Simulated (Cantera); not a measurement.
Standard-state values (1 bar) from the NASA 1993 polynomials, evaluated with Cantera. Values are per mole of reaction as written; species without (g) are pure solids or liquids, kept so even where they would boil at 1 bar.

3 SrO + N₂O(g) ⇌ 3 Sr + 2 NO₂(g)

| T (K) | ΔH° (kJ) | ΔS° (J/K) | ΔG° (kJ) | log10 K | condensed phases |
|---|---|---|---|---|---|
| 300 | (withheld) | (withheld) | (withheld) | (withheld) | SrO(s), Sr(s) |
| 925 | (withheld) | (withheld) | (withheld) | (withheld) | SrO(s), Sr(s) |
| 1075 | (withheld) | (withheld) | (withheld) | (withheld) | SrO(s), Sr(l) |
| 1225 | 1770.0 | 253.9 | 1459.0 | -62.21 | SrO(s), Sr(l) |
| 1375 | (withheld) | (withheld) | (withheld) | (withheld) | SrO(s), Sr(l) |
| 1525 | 1766.2 | 251.1 | 1383.2 | -47.38 | SrO(s), Sr(l) |

### Question
Some entries are withheld; supply them.

### Answer

- 300, ΔH° (kJ): 1762.9
- 300, ΔS° (J/K): 258.6
- 300, ΔG° (kJ): 1685.3
- 300, log10 K: -293.43
- 925, ΔH° (kJ): 1750.7
- 925, ΔS° (J/K): 235.3
- 925, ΔG° (kJ): 1533.0
- 925, log10 K: -86.57
- 1075, ΔH° (kJ): 1771.4
- 1075, ΔS° (J/K): 255.1
- 1075, ΔG° (kJ): 1497.2
- 1075, log10 K: -72.75
- 1375, ΔH° (kJ): 1768.3
- 1375, ΔS° (J/K): 252.6
- 1375, ΔG° (kJ): 1421.0
- 1375, log10 K: -53.98
